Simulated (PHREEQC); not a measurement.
Na2CO3 is added in steps, without added water, to 1 kg of water holding 0.002 mol HF, 0.00014 mol H2SiF6 and 0.0053 mol H3PO4, at 25 °C. Oxygen is held at 0.21 atm. The system is closed to CO2. Only these solids could form: Quartz.

Base run: PHREEQC, ion-association model, phreeqc.dat. Each further column changes one thing. The table gives pH.

```tsv
Na2CO3 added (mol)	base	HF replaced by HBF4 at the same molality	H3PO4 replaced by K2HPO4 at the same molality	H2SiF6 from 0.00014 to 0.000126 mol/kgw	no solid may form
0	2.42	2.32	6.99	2.43	2.42
0.002	2.87	2.65	7.78	2.87	2.87
0.004	4.43	3.24	9.65	4.58	4.43
0.006	6.31	4.07	10.05	6.33	6.31
0.008	6.77	5.71	10.22	6.78	6.77
0.01	7.15	6.29	10.33	7.16	7.15
0.012	7.64	6.63	10.41	7.66	7.64
0.014	8.73	6.92	10.47	8.77	8.73
0.016	9.27	7.23	10.52	9.29	9.27
```

SiF6-2 is the database's only silicon fluoride. Real BF4- forms and hydrolyses slowly; the run takes it at equilibrium. In at least one series the solution becomes supersaturated in solids that the run did not let form, among them Quartz.
